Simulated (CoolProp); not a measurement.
A single-stage vapour-compression cycle with the fluid: evaporating at 293.15 K (dew point), condensing at 353.15 K (bubble point), superheat 10 K, subcooling 2 K, compressor efficiency 0.6, no pressure losses. The same conditions are run with several fluids, on thermodynamics alone (safety and materials aside).

Values from CoolProp's reference Helmholtz-energy equation of state of each fluid (R21: Platzer 1990; n-perfluorobutane: Gao 2022; diethyl ether: Thol 2014; 1-butene: Lemmon 2005; R365MFC: Lemmon 2016; R134a: Tillner-Roth 1994). The equations of Platzer and Polt are older, rougher fits.

| fluid | cooling COP | pressure ratio | discharge temperature (K) | refrigerating effect (kJ/kg) | volumetric capacity (kJ/m³) |
|---|---|---|---|---|---|
| R21 | 2.38 | 5.59 | 424.3 | 176 | 1150 |
| n-perfluorobutane | 1.25 | 5.09 | 353.1 | 29.1 | 676 |
| diethyl ether | 2.25 | (withheld) | 371.5 | 247 | 439 |
| 1-butene | 2.17 | 4.69 | 380.1 | (withheld) | (withheld) |
| R365MFC | 2.17 | (withheld) | 363.5 | 125 | 346 |
| R134a | 1.84 | 4.61 | 384.0 | 101 | 2660 |

Task: Some entries are withheld; supply them.

Result: 
- diethyl ether, pressure ratio: 6.84
- 1-butene, refrigerating effect (kJ/kg): 239
- 1-butene, volumetric capacity (kJ/m³): 1460
- R365MFC, pressure ratio: 7.62

The compression ends wet for: n-perfluorobutane.
